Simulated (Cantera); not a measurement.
Feed: 1 mol Si3N4, a varied amount of H2O, equilibrated at 1.33 mbar.

Equilibrium computed with Cantera from the NASA thermochemical tables; the gas is ideal and each condensed phase is pure. Candidate condensed phases: H2O, Si, SiO2, Si2N2O, Si3N4; 35 gas species. Mutual solubility and eutectic melting of coexisting phases are not modelled. The tables hold silica as quartz up to 1696 K and as liquid above; real silica turns to tridymite and cristobalite and melts near 1996 K. Rates play no part.

Stable condensed phases, one row left out:

```
T in K \ n(H2O) in mol
         0.82  1.2  1.7  2.4  3.4  4.9  7.1   10   15   21   30
   1673     A    A    B    B    C    C    C    C    C    C    C
   1573     D    D    B    E    E    C    C    C    C    C    C
   1373     D    D    E    E    E    E    C    C    C    C    C
   1273     D    D    E    E    E    E    C    C    C    C    C
   1173     D    D    E    E    E    E    C    C    C    C    C
   1073     D    D    E    E    E    E    C    C    C    C    C
    973     D    D    E    E    E    E    C    C    C    C    C
    873     D    D    E    E    E    E    C    C    C    C    C
```

A: Si + Si2N2O; B: Si2N2O; C: SiO2; D: Si2N2O + Si3N4; E: SiO2 + Si2N2O.

### Question
Give the row for 1473 K.

### Answer
0.82: Si2N2O + Si3N4; 1.2: Si2N2O + Si3N4; 1.7: SiO2 + Si2N2O; 2.4: SiO2 + Si2N2O; 3.4: SiO2 + Si2N2O; 4.9: SiO2 + Si2N2O; 7.1: SiO2; 10: SiO2; 15: SiO2; 21: SiO2; 30: SiO2.
